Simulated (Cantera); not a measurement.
A perfectly stirred reactor is fed with CH₄ : O₂ : N₂ = 1 : 2.3 : 8.64 (molar parts), equivalence ratio 0.87, at 1.00 bar; it is adiabatic with a 775 K inlet, and is followed from long to short residence time, starting on the burning branch (τ in s: 0.025, 0.0097, 0.0038, 0.0015, 0.00057, 0.00022, 8.7e-05, 3.4e-05, 1.3e-05).

Computed with Cantera and GRI-Mech 3.0 (53 species, 325 reactions).

Q: What does this change do: 1.1 parts CO2 added?

A: 
```csv
quantity,before,after
"blow-out, bracketed by the residence times tried","burning at 34.0 µs, out at 13.0 µs","burning at 87.0 µs, out at 34.0 µs"
x(CH₄) at τ = 25.0 ms,4.97e-6,8.78e-6
x(O₂) at τ = 25.0 ms,0.0277,0.0271
x(NO) at τ = 25.0 ms,0.00233,0.000546
x(H₂O₂) at τ = 25.0 ms,1.34e-7,9.35e-8
x(CH₂CO) at τ = 25.0 ms,5.82e-10,1.80e-9
x(CH₄) at τ = 0.570 ms,0.000104,0.000165
x(O₂) at τ = 0.570 ms,0.0362,0.0379
x(NO) at τ = 0.570 ms,0.000155,5.07e-5
x(H₂O₂) at τ = 0.570 ms,1.98e-7,2.61e-7
x(CH₂CO) at τ = 0.570 ms,3.54e-8,8.16e-8
```
